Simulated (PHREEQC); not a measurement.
Part of a PHREEQC output (ion-association model, phreeqc.dat) (species under 1e-09 mol/kgw left out):

```
Initial solution 1.

-----------------------------Solution composition------------------------------

	Elements           Molality       Moles

	Cl                4.000e-02   4.000e-02
	F                 3.930e-02   3.930e-02
	K                 5.300e-03   5.300e-03
	N(-3)             1.080e-02   1.080e-02
	Si                5.400e-03   5.400e-03

----------------------------Description of solution----------------------------

                                       pH  =   1.529      Charge balance
                                       pe  =   4.000
    Specific Conductance (µS/cm,  20°C)  = 12639
                        Density (g/cm³)  =   0.99968
                               Volume (L)  =   1.00308
                        Activity of water  =   0.998
                 Ionic strength (mol/kgw)  =   5.628e-02
                       Mass of water (kg)  =   1.000e+00
                 Total alkalinity (eq/kg)  =  -6.320e-02
                       Temperature (°C)  =  20.00
                  Electrical balance (eq)  =  -1.433e-15
 Percent error, 100*(Cat-|An|)/(Cat+|An|)  =  -0.00
                               Iterations  =  11
                                  Total H  = 1.110976e+02
                                  Total O  = 5.550640e+01

----------------------------Distribution of species----------------------------

                                               Log       Log       Log    mole V
   Species          Molality    Activity  Molality  Activity     Gamma  cm³/mol

   H+              3.483e-02   2.960e-02    -1.458    -1.529    -0.071      0.00
   H2O             5.551e+01   9.982e-01     1.744    -0.001     0.000     18.05
Cl            4.000e-02
   Cl-             4.000e-02   3.232e-02    -1.398    -1.491    -0.093     18.09
F             3.930e-02
   HF              6.954e-03   7.045e-03    -2.158    -2.152     0.006     12.26
   SiF6-2          5.353e-03   2.416e-03    -2.271    -2.617    -0.346     42.97
   F-              2.155e-04   1.735e-04    -3.666    -3.761    -0.094     -1.20
   HF2-            5.512e-06   4.497e-06    -5.259    -5.347    -0.088     21.99
K             5.300e-03
   K+              5.300e-03   4.274e-03    -2.276    -2.369    -0.093      9.00
N(-3)         1.080e-02
   NH4+            1.080e-02   8.570e-03    -1.967    -2.067    -0.100     17.95
Si            5.400e-03
   SiF6-2          5.353e-03   2.416e-03    -2.271    -2.617    -0.346     42.97
   H4SiO4          4.682e-05   4.743e-05    -4.330    -4.324     0.006     52.53

------------------------------Saturation indices-------------------------------

  Phase               SI** log IAP   log K(293 K,   1 atm)

  Chalcedony       -0.71     -4.32   -3.61  SiO2
  H2(g)           -11.10    -14.19   -3.09  H2
  H2O(g)           -1.63     -0.00    1.63  H2O
  NH3(g)          -11.84     -9.94    1.90  NH3
  O2(g)           -62.80    -65.65   -2.85  O2
  Quartz           -0.27     -4.32   -4.06  SiO2
  SiO2(a)          -1.57     -4.32   -2.75  SiO2
  Sylvite          -4.73     -3.86    0.87  KCl

**For a gas, SI = log10(fugacity). Fugacity = pressure * phi / 1 atm.
  For ideal gases, phi = 1.
```

### Question
What share of the F does its main species hold, and what mean charge does dissolved F carry?

### Answer
SiF6-2 holds 82 % of the F; over all its species the charge per F is -0.28.

Precipitation was switched off in this run. SiF6-2 is the database's only silicon fluoride. Rows of some solids may be left out of the saturation table. The pe isn't typed and stays at its default of 4, so the indices of metals, sulfur and redox gases mean little. The printed conductance leaves out ions that have no diffusion coefficient in the database.
